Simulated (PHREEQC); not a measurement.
**Brine**

Dissolve 0.82 mol MgCl2 and 2.5 mol KCl per kg of water at 25 °C. Closed to the air; pH follows from the charge balance.

The numbers come from PHREEQC with the Pitzer model, pitzer.dat.

Each row changes one thing in this solution. This is a speciation only: nothing precipitates in the calculation.

```
case                                          MgOH+ (mol/kgw)  SI of Bischofite (MgCl2:6H2O)  SI of Brucite (Mg(OH)2)
--------------------------------------------  ---------------  -----------------------------  -----------------------
as made                                               6.98e-7                          -4.36                    -5.89
KCl left out                                          5.83e-7                          -5.21                    -5.49
MgCl2 replaced by MgSO4 at the same molality          1.46e-6                          -5.13                    -5.20
KCl from 2.5 to 0.25 mol/kgw                          5.86e-7                          -5.10                    -5.52
diluted 2-fold with water                             3.87e-7                          -5.48                    -5.49
MgCl2 from 0.82 to 0.082 mol/kgw                      1.52e-7                          -6.09                    -5.62
MgCl2 from 0.82 to 0.41 mol/kgw                       4.27e-7                          -5.06                    -5.69
```

Some of these states are supersaturated (in Arcanite, for instance).
